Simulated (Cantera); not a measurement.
Input: 1 mol TiCl4, 14 mol NH3, 56 mol N2, held at 0.300 Torr.

These are equilibrium values from Cantera (NASA tables, ideal gas, pure condensed phases), not measurements of a reactor. Candidate condensed phases: NH4Cl, Ti, TiCl2, TiCl3, TiCl4, TiN; 17 gas species. TiN: taken at fixed stoichiometry. Rates play no part. All values below are at 952 °C.

Base state: N2 0.731, H2 0.222, HCl 0.0468 (mole fractions); condensed: TiN(s).

Task: What changes in the equilibrium state with this change: TiCl4 replaced by Ti(NMe2)4?

Result: 
```json
[
 {"species": "N2", "before": "0.731", "after": "0.662"},
 {"species": "H2", "before": "0.222", "after": "0.338"},
 {"species": "HCN", "before": "0", "after": "4.62e-5"},
 {"species": "HCl", "before": "0.0468", "after": "0"},
 {"species": "TiN(s), mol", "before": "0.999", "after": "1.00"},
 {"species": "C(graphite), mol", "before": "0", "after": "8.00"}
]
```
The feed counts by its element totals alone. Further candidate phases: C, C6H6, C7H8, C8H18, TiC.
